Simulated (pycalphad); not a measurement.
An equivalent pycalphad script:

```python
from pycalphad import Database, equilibrium, calculate, variables as v
import numpy as np
db = Database('COST507.tdb')
comps = ['AL', 'SI', 'MN', 'VA']
phases = ['AL11MN4', 'AL12MN', 'AL4MN', 'AL6MN', 'AL8MN5_D810', 'ALMNSI_ALPHA', 'ALMNSI_BETA', 'ALMNSI_DELTA', 'BCC_A2', 'CBCC_A12', 'CUB_A13', 'DIAMOND_A4', 'FCC_A1', 'HCP_A3', 'LIQUID', 'MN11SI19', 'MN3SI', 'MN5SI3', 'MN6SI', 'MN9SI2', 'MNSI']
eq = equilibrium(db, comps, phases, {v.X('SI'): 0.0073, v.X('MN'): 0.1535, v.T: np.arange(1850, 499, -75), v.P: 101325, v.N: 1}, output=['HM', 'SM'])
```

Computed with pycalphad from the COST 507 light-alloy database (1999), at 1 atm. The database dates from 1999; later assessments differ in places, in temperatures and in the compounds included. Amounts are mole fractions of atoms. Kinetics are ignored, which matters at the lower temperatures.

Results at three of the temperatures:

```
T = 1775.00 K, P = 101325 Pa, N = 1 mol of atoms
G = -118099 J/mol, H = 49193 J/mol, S = 94.25 J/(mol K)  (SER reference)
chemical potentials (J/mol): Al -110427, Si -175783, Mn -157301
phase             fraction      x(Al)      x(Si)      x(Mn)
LIQUID              1.0000     0.8392     0.0073     0.1535
```

```
T = 1325.00 K, P = 101325 Pa, N = 1 mol of atoms
G = -77825 J/mol, H = 33862 J/mol, S = 84.29 J/(mol K)  (SER reference)
chemical potentials (J/mol): Al -70857, Si -117263, Mn -114047
phase             fraction      x(Al)      x(Si)      x(Mn)
LIQUID              1.0000     0.8392     0.0073     0.1535
```

```
T = 500.00 K, P = 101325 Pa, N = 1 mol of atoms
G = -30927 J/mol, H = -13802 J/mol, S = 34.25 J/(mol K)  (SER reference)
chemical potentials (J/mol): Al -20570, Si -74847, Mn -85462
phase             fraction      x(Al)      x(Si)      x(Mn)
AL6MN               0.8217     0.8571       none     0.1429
ALMNSI_BETA         0.0898     0.7308     0.0385     0.2308
ALMNSI_ALPHA        0.0884     0.7826     0.0435     0.1739
```

Changes of the phase set, refined by bisection:

```tsv
T (K)	phases above	phases below
1216.6	liquid	AL11MN4 + liquid
1187.8	AL11MN4 + liquid	AL11MN4 + AL4MN + liquid
1186.6	AL11MN4 + AL4MN + liquid	AL4MN + liquid
1182.1	AL4MN + liquid	AL4MN + ALMNSI_BETA + liquid
977 ± 1	AL4MN + ALMNSI_BETA + liquid	AL6MN + ALMNSI_BETA + liquid
937.6	AL6MN + ALMNSI_BETA + liquid	AL6MN + ALMNSI_ALPHA + ALMNSI_BETA
```

Database names, with the compositions (at.%) that they take in these runs: AL4MN: Al 80 Mn 20; ALMNSI_BETA: Al 72 Mn 23 Si 4; AL6MN: Al 86 Mn 14; ALMNSI_ALPHA: Al 76-78 Mn 17 Si 4-6. An entry "none" or "no" means that the model of the phase leaves that element out.
